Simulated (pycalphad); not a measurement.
**Phase fields of Cr-Mn as a text map**

CALPHAD calculation (pycalphad, COST 507 light-alloy database (1999)), 1 atm. No gas phase is included, though pure Mn would boil below 2127 °C. The data set is of 1999 and partly superseded. Diffusion is slow at the low end, where real alloys seldom reach equilibrium.

Columns run from 0.2 at.% Mn, then 2 to 98 at.% in steps of 2, to 99.8 at.%; rows are temperatures in °C.

```
 1969 aaaaaaaaaaaaaaaaaaaaaaaaaaaaaaaaaaaaaaaaaaaaaaaaaaa
 1905 baaaaaaaaaaaaaaaaaaaaaaaaaaaaaaaaaaaaaaaaaaaaaaaaaa
 1842 cccbbaaaaaaaaaaaaaaaaaaaaaaaaaaaaaaaaaaaaaaaaaaaaaa
 1779 ccccccbbbbaaaaaaaaaaaaaaaaaaaaaaaaaaaaaaaaaaaaaaaaa
 1715 cccccccccbbbbbbbaaaaaaaaaaaaaaaaaaaaaaaaaaaaaaaaaaa
 1652 ccccccccccccbbbbbbbbbaaaaaaaaaaaaaaaaaaaaaaaaaaaaaa
 1589 cccccccccccccccbbbbbbbbbbaaaaaaaaaaaaaaaaaaaaaaaaaa
 1525 cccccccccccccccccccbbbbbbbbbbbaaaaaaaaaaaaaaaaaaaaa
 1462 cccccccccccccccccccccccbbbbbbbbbbaaaaaaaaaaaaaaaaaa
 1399 cccccccccccccccccccccccccccccbbbbbbbbaaaaaaaaaaaaaa
 1335 cccccccccccccccccccccccccccccccccccbbbbbbaaaaaaaaaa
 1272 ccccccccccccccccccccccccccccccccccccddeeddccbaaaaaa
 1209 cccccccccccccccccccccccccccccccccccdddeeeddcccccccc
 1145 cccccccccccccccccccccccccccccccccccdddeeeddcccccccc
 1082 cccccccccccccccccccccccccccccccccccdddeeedddcccfggg
 1019 cccccccccccccccccccccccccccccccccccdddeeehhhhhggggg
  955 ccccccccccccccccccccccccccccccciiiiiijjjjkkkkkggggg
  892 ccccccccccccccccccccccccclllllllmmmmjjjjjkkkkkkgggg
  829 ccccccccccccccccccccccllllllllllmmmmjjjjjnnnnnopggg
  765 ccccccccccccccccccccllllllllllllmmmmjjjjjnnnnnooogg
  702 ccccccccccccccccccllllllllllllllmmmmjjjjnnnnnnooooo
  639 ccccccccccccccccclllllllllllllllmmmmjjjjnnnnnnooooo
  575 ccccccccccccccclllllllllllllllllmmmmjjjjnnnnnnooooo
  512 ccccccccccccccllllllllllllllllllmmmmjjjjnnnnnnooooo
  449 ccccccccccccclllllllllllllllllllmmmmjjjnnnnnnnnoooo
  385 ccccccccccccllllllllllllllllllllmmmmjjjnnnnnnnnoooo
  322 ccccccccccccllllllllllllllllllllmmmmjjjnnnnnnnnoooo
  259 ccccccccccclllllllllllllllllllllmmmmjjjnnnnnnnnoooo
```

Key: a = liquid; b = bcc + liquid; c = bcc; d = bcc + HIGH_SIGMA; e = HIGH_SIGMA; f = bcc + β-Mn; g = β-Mn; h = β-Mn + HIGH_SIGMA; i = bcc + SIGMA; j = SIGMA; k = β-Mn + SIGMA; l = bcc + CR3MN5; m = CR3MN5 + SIGMA; n = α-Mn + SIGMA; o = α-Mn; p = α-Mn + β-Mn.

Database names, with the compositions (at.%) that they take in these runs: HIGH_SIGMA: Mn 75-82 Cr 18-25; SIGMA: Mn 71-81 Cr 19-29; CR3MN5: Mn 62 Cr 38.
